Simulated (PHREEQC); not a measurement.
PHREEQC input (ion-association model, wateq4f.dat):

```
SOLUTION 1
  temp 20
  units mol/kgw
  pH 7 charge
  Cl 0.91
  Zn 0.3
  B 0.24
END
```

Output:

```
Initial solution 1.

-----------------------------Solution composition------------------------------

	Elements           Molality       Moles

	B                 2.400e-01   2.400e-01
	Cl                9.100e-01   9.100e-01
	Zn                3.000e-01   3.000e-01

----------------------------Description of solution----------------------------

                                       pH  =   0.636      Charge balance
                                       pe  =   4.000
                        Activity of water  =   0.973
                 Ionic strength (mol/kgw)  =   9.750e-01
                       Mass of water (kg)  =   1.000e+00
                 Total alkalinity (eq/kg)  =  -3.100e-01
                       Temperature (°C)  =  20.00
                  Electrical balance (eq)  =  -2.353e-14
 Percent error, 100*(Cat-|An|)/(Cat+|An|)  =  -0.00
                               Iterations  =  14
                                  Total H  = 1.120424e+02
                                  Total O  = 5.622622e+01

----------------------------Distribution of species----------------------------

                                               Log       Log       Log    mole V
   Species          Molality    Activity  Molality  Activity     Gamma  cm³/mol

   H+              3.100e-01   2.311e-01    -0.509    -0.636    -0.128      0.00
   OH-             4.903e-14   2.859e-14   -13.310   -13.544    -0.234     (0)
   H2O             5.551e+01   9.731e-01     1.744    -0.012     0.000     18.05
B             2.400e-01
   H3BO3           2.400e-01   3.004e-01    -0.620    -0.522     0.097     (0)
   H2BO3-          1.288e-09   6.819e-10    -8.890    -9.166    -0.276     (0)
Cl            9.100e-01
   Cl-             7.327e-01   4.420e-01    -0.135    -0.355    -0.220     (0)
   ZnCl+           6.459e-02   3.913e-02    -1.190    -1.407    -0.218     (0)
   ZnCl2           1.417e-02   1.774e-02    -1.848    -1.751     0.097     (0)
   ZnCl3-          1.409e-02   8.534e-03    -1.851    -2.069    -0.218     (0)
   ZnCl4-2         1.052e-02   1.816e-03    -1.978    -2.741    -0.763     (0)
   ZnOHCl          2.027e-09   2.537e-09    -8.693    -8.596     0.097     (0)
H(0)          6.352e-13
   H2              3.176e-13   3.976e-13   -12.498   -12.401     0.097     (0)
O(0)          0.000e+00
   O2              0.000e+00   0.000e+00   -69.341   -69.244     0.097     (0)
Zn            3.000e-01
   Zn+2            1.966e-01   4.116e-02    -0.706    -1.385    -0.679     (0)
   ZnCl+           6.459e-02   3.913e-02    -1.190    -1.407    -0.218     (0)
   ZnCl2           1.417e-02   1.774e-02    -1.848    -1.751     0.097     (0)
   ZnCl3-          1.409e-02   8.534e-03    -1.851    -2.069    -0.218     (0)
   ZnCl4-2         1.052e-02   1.816e-03    -1.978    -2.741    -0.763     (0)
   ZnOHCl          2.027e-09   2.537e-09    -8.693    -8.596     0.097     (0)
   ZnOH+           1.640e-10   1.293e-10    -9.785    -9.889    -0.103     (0)
   Zn(OH)2         7.344e-18   9.192e-18   -17.134   -17.037     0.097     (0)
   Zn(OH)3-        1.553e-28   1.224e-28   -27.809   -27.912    -0.103     (0)
   Zn(OH)4-2       2.117e-40   0.000e+00   -39.674   -40.088    -0.413     (0)

------------------------------Saturation indices-------------------------------

  Phase               SI** log IAP   log K(293 K,   1 atm)

  H2(g)            -9.27    -12.40   -3.13  H2
  H2O(g)           -1.65     -0.01    1.64  H2O
  O2(g)           -66.39    -69.24   -2.85  O2
  Zincite(c)      -11.54     -0.12   11.41  ZnO
  Zn(OH)2-a       -12.59     -0.14   12.45  Zn(OH)2
  Zn(OH)2-b       -11.89     -0.14   11.75  Zn(OH)2
  Zn(OH)2-c       -12.34     -0.14   12.20  Zn(OH)2
  Zn(OH)2-e       -11.64     -0.14   11.50  Zn(OH)2
  Zn(OH)2-g       -11.85     -0.14   11.71  Zn(OH)2
  Zn2(OH)3Cl      -16.45     -1.25   15.20  Zn2(OH)3Cl
  Zn5(OH)8Cl2     -41.14     -2.64   38.50  Zn5(OH)8Cl2
  ZnCl2            -9.34     -2.09    7.25  ZnCl2
  ZnMetal         -35.60     -9.39   26.22  Zn
  ZnO(a)          -11.43     -0.12   11.31  ZnO

**For a gas, SI = log10(fugacity). Fugacity = pressure * phi / 1 atm.
  For ideal gases, phi = 1.
```

Precipitation was switched off in this run. Caution: at this ionic strength the ion-association model is outside its range; a Pitzer model would be the better tool where its parameters exist. Species that the database lacks are ignored. Rows of some solids may be left out of the saturation table. The pe isn't typed and stays at its default of 4, so the indices of metals, sulfur and redox gases mean little.
